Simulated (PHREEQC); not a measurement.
Part of a PHREEQC output (ion-association model, wateq4f.dat) (species under 1e-09 mol/kgw left out):

```
Initial solution 1.

-----------------------------Solution composition------------------------------

	Elements           Molality       Moles

	C(4)              1.400e-03   1.400e-03
	Cl                7.200e-02   7.200e-02
	Fe(3)             2.400e-02   2.400e-02
	Mg                3.900e-06   3.900e-06
	Na                1.400e-03   1.400e-03
	S(6)              3.900e-06   3.900e-06

----------------------------Description of solution----------------------------

                                       pH  =   2.151      Charge balance
                                       pe  =   4.000
                        Activity of water  =   0.998
                 Ionic strength (mol/kgw)  =   1.174e-01
                       Mass of water (kg)  =   1.000e+00
                 Total alkalinity (eq/kg)  =  -4.660e-02
                       Total CO2 (mol/kg)  =   1.400e-03
                       Temperature (°C)  =  25.00
                  Electrical balance (eq)  =  -5.284e-14
 Percent error, 100*(Cat-|An|)/(Cat+|An|)  =  -0.00
                               Iterations  =  12
                                  Total H  = 1.110311e+02
                                  Total O  = 5.551905e+01

----------------------------Distribution of species----------------------------

                                               Log       Log       Log    mole V
   Species          Molality    Activity  Molality  Activity     Gamma  cm³/mol

   H+              8.618e-03   7.056e-03    -2.065    -2.151    -0.087      0.00
   H2O             5.551e+01   9.983e-01     1.744    -0.001     0.000     18.07
C(4)          1.400e-03
   CO2             1.400e-03   1.438e-03    -2.854    -2.842     0.012     (0)
   HCO3-           1.162e-07   9.051e-08    -6.935    -7.043    -0.109     (0)
Cl            7.200e-02
   Cl-             6.524e-02   4.908e-02    -1.186    -1.309    -0.124     (0)
   FeCl+2          5.619e-03   2.006e-03    -2.250    -2.698    -0.447     (0)
   FeCl2+          5.693e-04   4.397e-04    -3.245    -3.357    -0.112     (0)
   FeCl3           2.100e-06   2.158e-06    -5.678    -5.666     0.012     (0)
Fe(3)         2.400e-02
   Fe+3            8.181e-03   1.353e-03    -2.087    -2.869    -0.781     (0)
   FeCl+2          5.619e-03   2.006e-03    -2.250    -2.698    -0.447     (0)
   FeOH+2          3.463e-03   1.236e-03    -2.461    -2.908    -0.447     (0)
   Fe2(OH)2+4      2.567e-03   4.113e-05    -2.590    -4.386    -1.795     (0)
   FeCl2+          5.693e-04   4.397e-04    -3.245    -3.357    -0.112     (0)
   Fe3(OH)4+5      3.178e-04   4.977e-07    -3.498    -6.303    -2.805     (0)
   Fe(OH)2+        7.439e-05   5.792e-05    -4.128    -4.237    -0.109     (0)
   FeSO4+          3.156e-06   2.440e-06    -5.501    -5.613    -0.112     (0)
   FeCl3           2.100e-06   2.158e-06    -5.678    -5.666     0.012     (0)
   FeHSO4+2        1.296e-07   4.610e-08    -6.887    -7.336    -0.449     (0)
   Fe(OH)3         1.027e-09   1.056e-09    -8.988    -8.976     0.012     (0)
Mg            3.900e-06
   Mg+2            3.900e-06   1.523e-06    -5.409    -5.817    -0.408     (0)
Na            1.400e-03
   Na+             1.400e-03   1.082e-03    -2.854    -2.966    -0.112     (0)
   NaSO4-          1.146e-09   8.920e-10    -8.941    -9.050    -0.109     (0)
S(6)          3.900e-06
   FeSO4+          3.156e-06   2.440e-06    -5.501    -5.613    -0.112     (0)
   SO4-2           4.656e-07   1.644e-07    -6.332    -6.784    -0.452     (0)
   HSO4-           1.473e-07   1.128e-07    -6.832    -6.948    -0.116     (0)
   FeHSO4+2        1.296e-07   4.610e-08    -6.887    -7.336    -0.449     (0)
   NaSO4-          1.146e-09   8.920e-10    -8.941    -9.050    -0.109     (0)

------------------------------Saturation indices-------------------------------

  Phase               SI** log IAP   log K(298 K,   1 atm)

  Brucite         -18.36     -1.52   16.84  Mg(OH)2
  CO2(g)           -1.37     -2.84   -1.47  CO2
  Epsomite        -10.47    -12.61   -2.14  MgSO4:7H2O
  Fe(OH)2.7Cl.3     5.59      2.55   -3.04  Fe(OH)2.7Cl0.3
  Fe(OH)3(a)       -1.31      3.58    4.89  Fe(OH)3
  Goethite          4.58      3.58   -1.00  FeOOH
  H2(g)           -12.30    -15.45   -3.15  H2
  H2O(g)           -1.51     -0.00    1.51  H2O
  Halite           -5.86     -4.27    1.58  NaCl
  Hematite         11.18      7.17   -4.01  Fe2O3
  Jarosite-Na      -6.96    -12.24   -5.28  NaFe3(SO4)2(OH)6
  JarositeH        -6.03    -11.42   -5.39  (H3O)Fe3(SO4)2(OH)6
  Maghemite         0.78      7.17    6.39  Fe2O3
  Magnesite       -13.01    -21.04   -8.03  MgCO3
  Mirabilite      -11.61    -12.72   -1.11  Na2SO4:10H2O
  Nahcolite        -9.46    -10.01   -0.55  NaHCO3
  Natron          -19.85    -21.16   -1.31  Na2CO3:10H2O
  O2(g)           -58.58    -61.48   -2.89  O2
  Thenardite      -12.54    -12.72   -0.18  Na2SO4
  Thermonatrite   -21.28    -21.15    0.12  Na2CO3:H2O
  Trona           -30.37    -31.16   -0.80  NaHCO3:Na2CO3:2H2O

**For a gas, SI = log10(fugacity). Fugacity = pressure * phi / 1 atm.
  For ideal gases, phi = 1.
```

What share of the Cl does its main species hold, and what mean charge does dissolved Cl carry?

Cl- holds 91 % of the Cl; over all its species the charge per Cl is -0.74.

This is a speciation only: nothing precipitates in the calculation. The solution is supersaturated, for example in Hematite (slow to form), Goethite (slow to form), so a real one may precipitate; this is no full list. Rows of some solids may be left out of the saturation table. The pe isn't typed and stays at its default of 4, so the indices of metals, sulfur and redox gases mean little.
